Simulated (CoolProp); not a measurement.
500 sccm (0 °C, 1 atm) of nitrogen bubbles through liquid diethyl ether at 280.6 K and leaves saturated at a total pressure of 0.15 MPa (ideal gas phase). Each further row changes one setting.

The numbers come from the reference Helmholtz-energy equation of state, Thol 2014 in CoolProp.

```csv
case,vapour pressure (kPa),mole fraction of vapour,delivery (mg/min),delivery (sccm),change of delivery for a bath 1 K warmer (%)
as stated,34.8,(withheld),499,151,5.9
bath temperature 285.6 K,(withheld),0.288,668,(withheld),6.2
total pressure 0.3 MPa,34.8,0.116,(withheld),65.5,5.1
```

Question: Complete the blanks.

Answer: 
- as stated, mole fraction of vapour: 0.232
- bath temperature 285.6 K, vapour pressure (kPa): 43.1
- bath temperature 285.6 K, delivery (sccm): 202
- total pressure 0.3 MPa, delivery (mg/min): 217
